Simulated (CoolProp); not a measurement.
A single-stage vapour-compression cycle with CF3OCH3 (HFE-143m): evaporating at 280.15 K (dew point), condensing at 301.15 K (bubble point), superheat 2 K, subcooling 8 K, compressor efficiency 0.9, no pressure losses. Each further row changes one setting.

Computed with CoolProp (reference Helmholtz-energy equation of state, Akasaka 2012).

```tsv
case	cooling COP	pressure ratio	discharge temperature (K)	refrigerating effect (kJ/kg)	volumetric capacity (kJ/m³)
as stated	11.5	1.92	305.0	176	2740
evaporating temperature 285.15 K	15.7	1.63	?	?	3270
condensing temperature 296.15 K	?	1.66	?	183	2850
subcooling 13 K	?	1.92	305.0	183	2850
superheat 12 K	11.5	1.92	?	186	2750
compressor efficiency 0.8	?	1.92	306.7	176	2740
```

Question: Fill in the missing entries.

Answer: 
- evaporating temperature 285.15 K, discharge temperature (K): 304.4
- evaporating temperature 285.15 K, refrigerating effect (kJ/kg): 179
- condensing temperature 296.15 K, cooling COP: 15.4
- condensing temperature 296.15 K, discharge temperature (K): 299.7
- subcooling 13 K, cooling COP: 12.0
- superheat 12 K, discharge temperature (K): 314.9
- compressor efficiency 0.8, cooling COP: 10.2
